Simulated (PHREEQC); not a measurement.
Part of a PHREEQC output (ion-association model, wateq4f.dat) (species under 1e-09 mol/kgw left out):

```
Initial solution 1.

-----------------------------Solution composition------------------------------

	Elements           Molality       Moles

	F                 2.100e-02   2.100e-02
	P                 2.900e-01   2.900e-01

----------------------------Description of solution----------------------------

                                       pH  =   1.370      Charge balance
                                       pe  =   4.000
                        Activity of water  =   0.994
                 Ionic strength (mol/kgw)  =   4.996e-02
                       Mass of water (kg)  =   1.000e+00
                 Total alkalinity (eq/kg)  =  -3.110e-01
                       Temperature (°C)  =  20.00
                  Electrical balance (eq)  =   1.399e-14
 Percent error, 100*(Cat-|An|)/(Cat+|An|)  =   0.00
                               Iterations  =  12
                                  Total H  = 1.119034e+02
                                  Total O  = 5.666622e+01

----------------------------Distribution of species----------------------------

                                               Log       Log       Log    mole V
   Species          Molality    Activity  Molality  Activity     Gamma  cm³/mol

   H+              4.995e-02   4.270e-02    -1.301    -1.370    -0.068      0.00
   H2O             5.551e+01   9.939e-01     1.744    -0.003     0.000     18.05
F             2.100e-02
   HF              1.842e-02   1.863e-02    -1.735    -1.730     0.005     (0)
   H2F2            1.069e-03   1.081e-03    -2.971    -2.966     0.005     (0)
   F-              3.912e-04   3.180e-04    -3.408    -3.498    -0.090     (0)
   HF2-            2.682e-05   2.180e-05    -4.572    -4.662    -0.090     (0)
P             2.900e-01
   H3PO4           2.405e-01   2.432e-01    -0.619    -0.614     0.005     (0)
   H2PO4-          4.954e-02   4.111e-02    -1.305    -1.386    -0.081     (0)
   HPO4-2          1.245e-07   5.809e-08    -6.905    -7.236    -0.331     (0)

------------------------------Saturation indices-------------------------------

  Phase               SI** log IAP   log K(293 K,   1 atm)

  H2(g)           -10.74    -13.87   -3.13  H2
  H2O(g)           -1.64     -0.00    1.64  H2O
  O2(g)           -63.44    -66.29   -2.85  O2

**For a gas, SI = log10(fugacity). Fugacity = pressure * phi / 1 atm.
  For ideal gases, phi = 1.
```

Question: What share of the F does its main species hold, and what mean charge does dissolved F carry?

Answer: HF holds 88 % of the F; over all its species the charge per F is -0.02.

Precipitation was switched off in this run. wateq4f.dat counts part of the HF as a dimer, H2F2, which phreeqc.dat doesn't know; its constant is uncertain. H3PO4, which wateq4f.dat lacks, is added to it with the constant of phreeqc.dat. Rows of some solids may be left out of the saturation table. The pe isn't typed and stays at its default of 4, so the indices of metals, sulfur and redox gases mean little.
